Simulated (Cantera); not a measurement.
Equilibrium for silicon oxide and oxynitride deposition: SiH4 + H2O + H2

Feed: 1 mol SiH4, 0.95 mol H2O, a varied amount of H2, at 900 Pa.

Cantera equilibrium calculation (NASA polynomials, part measured and part estimated; ideal gas, pure solids and liquids). Candidate condensed phases: H2O, Si, SiO2; 18 gas species. Mutual solubility and eutectic melting of coexisting phases are not modelled. The tables hold silica as quartz up to 1696 K and as liquid above; real silica turns to tridymite and cristobalite and melts near 1996 K. Kinetics and transport are ignored.

Question: Map the stable condensed phases over T = 1025, 1050, 1075, 1100, 1125, 1150, 1175, 1200, 1225, 1250 °C and n(H2) in mol = 5.2, 12, 20, 27, 34, 41, 48, 56, 63.

Answer: 
```
T in °C \ n(H2) in mol
         5.2  12  20  27  34  41  48  56  63
   1250    A   B   B   B   B   B   B   B   B
   1225    A   A   B   B   B   B   B   B   B
   1200    A   A   A   B   B   B   B   B   B
   1175    A   A   A   A   A   B   B   B   B
   1150    A   A   A   A   A   A   A   A   A
   1125    A   A   A   A   A   A   A   A   A
   1100    A   A   A   A   A   A   A   A   A
   1075    A   A   A   A   A   A   A   A   A
   1050    A   A   A   A   A   A   A   A   A
   1025    A   A   A   A   A   A   A   A   A
```
A: Si + SiO2; B: Si.
